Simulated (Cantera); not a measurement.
Standard-state values (1 bar) from the NASA 1993 polynomials, evaluated with Cantera. Values are per mole of reaction as written; species without (g) are pure solids or liquids, kept so even where they would boil at 1 bar. TiO: taken at fixed stoichiometry.

Between 400 and 1200 K, where is each reaction favourable under standard conditions?
- TiOCl2(g) = TiO + 2 Cl(g)
- 4 TiCl2 + O2(g) = 2 TiCl4(g) + 2 TiO(g)


- TiOCl2(g) = TiO + 2 Cl(g): ΔG° is 228 kJ at 400 K and 180 kJ at 1200 K; it stays positive (K < 1). ΔH° is 262 kJ and ΔS° 68 J/K at 1200 K.
- 4 TiCl2 + O2(g) = 2 TiCl4(g) + 2 TiO(g): ΔG° is 396 kJ at 400 K and -55 kJ at 1200 K; it changes sign between 1000 and 1100 K. ΔH° is 577 kJ and ΔS° 526 J/K at 1200 K.
